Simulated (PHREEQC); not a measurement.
Solution (25 °C): 0.041 mol NiCl2, 0.052 mol NaCl and 0.00097 mol FeSO4 per kg of water. Closed to the air; pH follows from the charge balance.

The numbers come from PHREEQC with the ion-association model, wateq4f.dat.

Problem. Give the saturation index SI = log(IAP/K) of Halite (NaCl), Melanterite (FeSO4:7H2O), Mirabilite (Na2SO4:10H2O), Ni(OH)2 (Ni(OH)2), Morenosite (NiSO4:7H2O), before anything precipitates. Which could form?

Solution. Halite -4.02; Melanterite -5.08; Mirabilite -5.49; Ni(OH)2 -0.99; Morenosite -3.35. All of them are undersaturated. (pH 5.87.)
